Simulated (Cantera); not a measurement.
Reactions in the system H-N-Zr

Source: NASA polynomial tables (part measured, part estimated), evaluated in Cantera. Values are per mole of reaction as written; species without (g) are pure solids or liquids, kept so even where they would boil at 1 bar. ZrN: taken at fixed stoichiometry.

2 Zr + 2 NH₃(g) ⇌ 3 H₂(g) + 2 ZrN

```
T (K)  ΔH° (kJ)  ΔS° (J/K)  ΔG° (kJ)  log10 K  condensed phases
-----  --------  ---------  --------  -------  ----------------
475      -630.3       28.5    -643.8    70.80     Zr(α), ZrN(s)
675      -622.0       43.3    -651.2    50.39     Zr(α), ZrN(s)
875      -615.6       51.6    -660.7    39.44     Zr(α), ZrN(s)
1075     -611.1       56.2    -671.5    32.63     Zr(α), ZrN(s)
1275     -614.8       52.9    -682.2    27.95     Zr(β), ZrN(s)
1475     -610.6       55.9    -693.1    24.54     Zr(β), ZrN(s)
1675     -607.1       58.2    -704.5    21.97     Zr(β), ZrN(s)
1875     -604.2       59.8    -716.3    19.95     Zr(β), ZrN(s)
```

Zr + NH₃(g) ⇌ 3 H(g) + ZrN

```json
[
 {"T (K)": "475", "ΔH° (kJ)": "342.1", "ΔS° (J/K)": "171.1", "ΔG° (kJ)": "260.9", "log10 K": "-28.69", "condensed phases": "Zr(α), ZrN(s)"},
 {"T (K)": "675", "ΔH° (kJ)": "350.0", "ΔS° (J/K)": "184.9", "ΔG° (kJ)": "225.2", "log10 K": "-17.42", "condensed phases": "Zr(α), ZrN(s)"},
 {"T (K)": "875", "ΔH° (kJ)": "356.8", "ΔS° (J/K)": "193.7", "ΔG° (kJ)": "187.2", "log10 K": "-11.18", "condensed phases": "Zr(α), ZrN(s)"},
 {"T (K)": "1075", "ΔH° (kJ)": "362.4", "ΔS° (J/K)": "199.6", "ΔG° (kJ)": "147.9", "log10 K": "-7.19", "condensed phases": "Zr(α), ZrN(s)"},
 {"T (K)": "1275", "ΔH° (kJ)": "363.8", "ΔS° (J/K)": "200.6", "ΔG° (kJ)": "108.0", "log10 K": "-4.42", "condensed phases": "Zr(β), ZrN(s)"},
 {"T (K)": "1475", "ΔH° (kJ)": "368.8", "ΔS° (J/K)": "204.3", "ΔG° (kJ)": "67.5", "log10 K": "-2.39", "condensed phases": "Zr(β), ZrN(s)"},
 {"T (K)": "1675", "ΔH° (kJ)": "373.2", "ΔS° (J/K)": "207.1", "ΔG° (kJ)": "26.3", "log10 K": "-0.82", "condensed phases": "Zr(β), ZrN(s)"},
 {"T (K)": "1875", "ΔH° (kJ)": "377.1", "ΔS° (J/K)": "209.3", "ΔG° (kJ)": "-15.3", "log10 K": "0.43", "condensed phases": "Zr(β), ZrN(s)"}
]
```
